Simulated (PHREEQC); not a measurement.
A made-up water analysis in mg/kgw, 25 °C, pH 7.39, pe 0.3:

| constituent | mg/kgw |
|---|---|
| Na | 2150 |
| K | 11.8 |
| Ca | 165 |
| Mg | 235 |
| Cl | 3380 |
| S(6) as SO4 | 928 |
| Alkalinity as HCO3 | 353 |
| Mn(2) | 26.9 |
| Sr | 151 |
| Fe(2) | 5.46 |

Valence states are taken as typed.

Computed with PHREEQC (ion-association model, wateq4f.dat).

Problem. Give the saturation index SI = log(IAP/K) of Gypsum (CaSO4:2H2O), Rhodochrosite (MnCO3), Mirabilite (Na2SO4:10H2O), before anything precipitates. Which could form?

Solution. Gypsum -0.99; Rhodochrosite +1.84; Mirabilite -3.87. Supersaturated: Rhodochrosite. (pH 7.39.)
